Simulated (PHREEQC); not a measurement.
Synthetic water in mg/L, 25 °C, pH 2.35, pe 9.1:

```csv
constituent,mg/L
Na,56.9
K,94.1
Ca,240
Mg,10.8
Cl,167
S(6) as SO4,1040
Ba,0.642
Zn,0.204
```

Valence states are taken as typed.

The numbers come from PHREEQC with the ion-association model, phreeqc.dat.

Precipitation was switched off in this run.

### Question
Order these Ca species by the share of Ca that they hold, largest first: Ca+2, CaSO4, CaHSO4+.

### Answer
Ca+2 (74 %), CaSO4 (25 %), CaHSO4+ (0.89 %)

### Question
Order these S species by the share of S that they hold, largest first: SO4-2, KSO4-, CaSO4, MgSO4, HSO4-.

### Answer
SO4-2 (66 %), HSO4- (18 %), CaSO4 (14 %), MgSO4 (1.3 %), KSO4- (0.56 %)

The pH is 2.35 and the ionic strength 0.0320 mol/kgw. Examples of supersaturated solids here: Barite. Others may be too. Species that the database lacks are ignored.
